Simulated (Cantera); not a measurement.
Reactions in the system B-N-O

Cantera with NASA thermochemical tables; ideal gases at 1 bar, condensed phases pure. Values are per mole of reaction as written; species without (g) are pure solids or liquids, kept so even where they would boil at 1 bar.

2 BN + 2 B2O3 ⇌ 3 B2O2(g) + N2(g)

```
T (K)  ΔH° (kJ)  ΔS° (J/K)  ΔG° (kJ)  log10 K
-----  --------  ---------  --------  -------
1325     1576.3      662.3     698.8   -27.55
1375     1572.5      659.5     665.7   -25.29
1425     1568.7      656.8     632.8   -23.20
1475     1564.9      654.2     600.0   -21.25
1525     1561.2      651.7     567.4   -19.43
1575     1557.5      649.3     534.9   -17.74
1625     1553.8      647.0     502.5   -16.15
1675     1550.2      644.8     470.2   -14.66
1725     1546.6      642.7     438.0   -13.26
1775     1543.0      640.6     405.9   -11.94
1825     1539.4      638.6     373.9   -10.70
```

4 B2O3 + N2(g) ⇌ 2 NO2(g) + 4 B2O2(g)

```json
[
 {"T (K)": "1325", "ΔH° (kJ)": "3141.6", "ΔS° (J/K)": "806.2", "ΔG° (kJ)": "2073.4", "log10 K": "-81.74"},
 {"T (K)": "1375", "ΔH° (kJ)": "3135.7", "ΔS° (J/K)": "801.8", "ΔG° (kJ)": "2033.2", "log10 K": "-77.24"},
 {"T (K)": "1425", "ΔH° (kJ)": "3129.9", "ΔS° (J/K)": "797.7", "ΔG° (kJ)": "1993.2", "log10 K": "-73.06"},
 {"T (K)": "1475", "ΔH° (kJ)": "3124.2", "ΔS° (J/K)": "793.7", "ΔG° (kJ)": "1953.5", "log10 K": "-69.18"},
 {"T (K)": "1525", "ΔH° (kJ)": "3118.6", "ΔS° (J/K)": "790.0", "ΔG° (kJ)": "1913.9", "log10 K": "-65.55"},
 {"T (K)": "1575", "ΔH° (kJ)": "3113.1", "ΔS° (J/K)": "786.4", "ΔG° (kJ)": "1874.5", "log10 K": "-62.16"},
 {"T (K)": "1625", "ΔH° (kJ)": "3107.6", "ΔS° (J/K)": "783.0", "ΔG° (kJ)": "1835.2", "log10 K": "-58.99"},
 {"T (K)": "1675", "ΔH° (kJ)": "3102.2", "ΔS° (J/K)": "779.7", "ΔG° (kJ)": "1796.2", "log10 K": "-56.01"},
 {"T (K)": "1725", "ΔH° (kJ)": "3096.9", "ΔS° (J/K)": "776.6", "ΔG° (kJ)": "1757.2", "log10 K": "-53.21"},
 {"T (K)": "1775", "ΔH° (kJ)": "3091.6", "ΔS° (J/K)": "773.6", "ΔG° (kJ)": "1718.5", "log10 K": "-50.57"},
 {"T (K)": "1825", "ΔH° (kJ)": "3086.4", "ΔS° (J/K)": "770.7", "ΔG° (kJ)": "1679.9", "log10 K": "-48.08"}
]
```
